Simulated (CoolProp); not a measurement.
A single-stage vapour-compression cycle with the fluid: evaporating at 267.15 K (dew point), condensing at 321.15 K (bubble point), superheat 0 K, subcooling 0 K, compressor efficiency 0.75, no pressure losses. The same conditions are run with several fluids, on thermodynamics alone (safety and materials aside).

Computed with CoolProp (reference Helmholtz-energy equation of state of each fluid (vinyl chloride: Thol 2022; R1336mzz(E): Akasaka 2023; dimethyl ether: Wu 2011; 1-butene: Lemmon 2005; R245fa: Akasaka 2015; R1234yf: Lemmon 2022)).

```
fluid           cooling COP  pressure ratio  discharge temperature (K)  refrigerating effect (kJ/kg)  volumetric capacity (kJ/m³)
--------------  -----------  --------------  -------------------------  ----------------------------  ---------------------------
vinyl chloride         3.08            5.37                      371.1                           266                          [?]
R1336mzz(E)            2.65            7.29                      321.1                          93.4                          397
dimethyl ether          [?]            5.07                        [?]                           311                         1480
1-butene               2.93             [?]                      335.3                           [?]                          724
R245fa                 2.88            8.04                        [?]                           137                          340
R1234yf                2.49            4.84                      325.5                          92.6                         1330
```

Complete the blanks.


- vinyl chloride, volumetric capacity (kJ/m³): 1080
- dimethyl ether, cooling COP: 2.95
- dimethyl ether, discharge temperature (K): 350.1
- 1-butene, pressure ratio: 5.52
- 1-butene, refrigerating effect (kJ/kg): 268
- R245fa, discharge temperature (K): 328.5

The compression ends wet for: R1336mzz(E).
